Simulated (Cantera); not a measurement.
**Reactions in the system F-H-K-S**

Standard-state values (1 bar) from the NASA 1993 polynomials, evaluated with Cantera. Values are per mole of reaction as written; species without (g) are pure solids or liquids, kept so even where they would boil at 1 bar.

6 HF(g) + 6 K + SF6(g) → 6 KHF2 + S

```tsv
T (K)	ΔH° (kJ)	ΔS° (J/K)	ΔG° (kJ)	log10 K	condensed phases
300	-2731.9	-1065.3	-2412.3	420.01	K(s), KHF2(s), S(s)
448	-2735.0	-1078.3	-2251.9	262.56	K(l), KHF2(s), S(l)
473	-2665.0	-929.2	-2225.5	245.76	K(l), KHF2(s), S(l)
498	-2661.1	-921.2	-2202.3	231.00	K(l), KHF2(s), S(l)
523	-2617.2	-835.5	-2180.3	217.75	K(l), KHF2(l), S(l)
548	-2612.8	-827.2	-2159.5	205.84	K(l), KHF2(l), S(l)
573	-2608.4	-819.4	-2138.9	194.98	K(l), KHF2(l), S(l)
598	-2604.1	-812.1	-2118.5	185.05	K(l), KHF2(l), S(l)
623	-2599.9	-805.1	-2098.3	175.93	K(l), KHF2(l), S(l)
648	-2595.7	-798.5	-2078.3	167.52	K(l), KHF2(l), S(l)
673	-2591.6	-792.3	-2058.4	159.76	K(l), KHF2(l), S(l)
698	-2587.5	-786.3	-2038.7	152.56	K(l), KHF2(l), S(l)
```
